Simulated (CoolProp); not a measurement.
The fluid at 604.63 K and 6.3 MPa is throttled through a valve to 3.18 MPa with no heat exchange. The same conditions are run with several fluids, on thermodynamics alone (safety and materials aside).

The numbers come from the reference Helmholtz-energy equation of state of each fluid (propylene glycol: Eisenbach 2021; m-xylene: Zhou 2012; n-dodecane: Lemmon 2004; n-undecane: Aleksandrov 2011; decamethylcyclopentasiloxane (D5): Thol 2019) in CoolProp.

**Question.** Rank propylene glycol, m-xylene, n-dodecane, n-undecane, decamethylcyclopentasiloxane (D5) by temperature change (K), highest first.

**Answer.** propylene glycol (-0.7), n-dodecane (-0.8), decamethylcyclopentasiloxane (D5) (-0.9), n-undecane (-1.2), m-xylene (-4.8)

```
fluid                              final density (kg/m³)
---------------------------------  ---------------------
propylene glycol                                     704
m-xylene                                             471
n-dodecane                                           484
n-undecane                                           462
decamethylcyclopentasiloxane (D5)                    596
```
